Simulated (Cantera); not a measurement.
# Nitride etching: Si₃N₄ + H₂O + N₂

Feed: 1 mol Si₃N₄, a varied amount of H₂O, 38 mol N₂, held at 1.10 Pa.

Cantera equilibrium calculation (NASA polynomials, part measured and part estimated; ideal gas, pure solids and liquids). Candidate condensed phases: H₂O, Si, SiO₂, Si₂N₂O, Si₃N₄; 35 gas species. Mutual solubility and eutectic melting of coexisting phases are not modelled. The tables hold silica as quartz up to 1696 K and as liquid above; real silica turns to tridymite and cristobalite and melts near 1996 K. The numbers say what is thermodynamically allowed, not how fast it happens.

**Question.** Map the stable condensed phases over T = 1398, 1448, 1498, 1548, 1598, 1648, 1698, 1748, 1798, 1848 K and n(H₂O) in mol = 0.96, 1.3, 1.8, 2.5, 3.4, 4.6, 6.3, 8.6, 12, 16, 22.

**Answer.** 
```
T in K \ n(H₂O) in mol
         0.96  1.3  1.8  2.5  3.4  4.6  6.3  8.6   12   16   22
   1848     A    A    A    A    A    A    A    A    A    A    A
   1798     A    A    A    A    A    A    A    A    A    A    B
   1748     A    A    A    A    A    A    B    B    B    B    B
   1698     A    A    A    A    A    B    B    B    B    B    B
   1648     C    C    C    A    B    B    B    B    B    B    B
   1598     C    C    C    C    B    B    B    B    B    B    B
   1548     C    C    C    C    B    B    B    B    B    B    B
   1498     C    C    C    C    B    B    B    B    B    B    B
   1448     C    C    D    E    B    B    B    B    B    B    B
   1398     F    F    E    E    B    B    B    B    B    B    B
```
A: gas only; B: SiO₂; C: Si; D: Si + Si₂N₂O; E: Si₂N₂O; F: Si₂N₂O + Si₃N₄.
